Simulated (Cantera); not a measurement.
## Thermodynamics of silicon oxide and oxynitride deposition, feed HMDSO + N₂O + CO₂

Input: 1 mol HMDSO, 0.18 mol N₂O, a varied amount of CO₂, held at 1.33 mbar.

These are equilibrium values from Cantera (NASA tables, ideal gas, pure condensed phases), not measurements of a reactor. Candidate condensed phases: C, C₆H₆, C₇H₈, C₈H₁₈, H₂O, Si, SiC, SiO₂, Si₂N₂O, Si₃N₄; 151 gas species. The feed counts by its element totals alone. Mutual solubility and eutectic melting of coexisting phases are not modelled. The tables hold silica as quartz up to 1696 K and as liquid above; real silica turns to tridymite and cristobalite and melts near 1996 K. The numbers say what is thermodynamically allowed, not how fast it happens.

Stable condensed phases:

```
T in K \ n(CO₂) in mol
         0.33 0.47 0.67 0.95  1.4  1.9  2.8  3.9  5.6    8   11   16
   1973     A    A    A    A    A    A    A    B    B    C    C    D
   1923     A    A    A    A    A    A    A    B    B    C    D    D
   1873     A    A    A    A    A    A    A    B    B    D    D    D
   1823     A    A    A    A    A    A    A    B    B    D    D    D
   1773     A    A    A    A    A    A    A    B    B    D    D    D
   1723     A    A    A    A    A    A    A    B    B    D    D    D
   1673     A    A    A    A    A    A    A    B    B    D    D    D
   1623     A    A    A    A    A    A    A    B    B    D    D    D
   1573     A    A    A    A    A    A    A    B    B    D    D    D
   1523     A    A    A    A    A    A    A    B    B    D    D    D
   1473     A    A    A    A    A    A    A    E    F    D    D    D
   1423     A    A    A    A    A    A    A    F    F    F    D    D
   1373     A    A    A    A    A    A    A    F    F    F    D    D
```

A: C + SiC; B: SiC; C: gas only; D: SiO₂; E: SiC + Si₂N₂O; F: SiC + SiO₂ + Si₂N₂O.
